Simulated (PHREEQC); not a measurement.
NH3 is added in steps, without added water, to 1 kg of water holding 0.044 mol NH4HF2, 0.005 mol H2SiF6, 0.0016 mol H3AsO4 and 0.0016 mol H2SO4, at 84 °C. Oxygen alone is held at its pressure in air (log pO2 = -0.68). No CO2 enters from the air. Nothing may precipitate in this run.

Base run: PHREEQC, ion-association model, wateq4f.dat. Each further column changes one thing. The table gives SiF6-2 (mol/kgw).

```csv
NH3 added (mol),base,H3AsO4 replaced by Na2HAsO4 at the same molality,H3AsO4 left out,NH4HF2 from 0.044 to 0.0088 mol/kgw,solids may form
0,0.00500,0.00500,0.00500,0.00444,0.00500
0.03583,0.00500,0.00500,0.00500,0.00149,0.00500
0.07167,0.00162,0.000932,0.00125,(withheld),(withheld)
0.1254,1.79e-10,1.22e-10,1.29e-10,0,(withheld)
0.1613,1.73e-11,1.33e-11,(withheld),0,3.58e-12
0.1971,3.95e-12,3.17e-12,3.28e-12,0,(withheld)
0.2329,1.34e-12,1.10e-12,1.14e-12,0,2.86e-13
0.2687,5.69e-13,4.76e-13,4.91e-13,0,1.23e-13
0.3046,2.80e-13,2.37e-13,2.44e-13,0,(withheld)
0.3583,1.17e-13,9.95e-14,1.03e-13,0,2.62e-14
0.3942,7.10e-14,6.09e-14,6.27e-14,0,1.62e-14
0.43,4.55e-14,(withheld),4.04e-14,0,1.05e-14
```

### Question
Complete the blanks.

### Answer

- 0.07167, NH4HF2 from 0.044 to 0.0088 mol/kgw: 3.62e-13
- 0.07167, solids may form: 0.00147
- 0.1254, solids may form: 3.65e-11
- 0.1613, H3AsO4 left out: 1.38e-11
- 0.1971, solids may form: 8.32e-13
- 0.3046, solids may form: 6.16e-14
- 0.43, H3AsO4 replaced by Na2HAsO4 at the same molality: 3.92e-14

In at least one series the solution becomes supersaturated in solids that the run did not let form, among them Chalcedony. At this temperature some constants are extrapolated from 25 °C, and those without enthalpy data are left unchanged. SiF6-2 is the database's only silicon fluoride. Solids allowed in the column 'solids may form': Chalcedony.
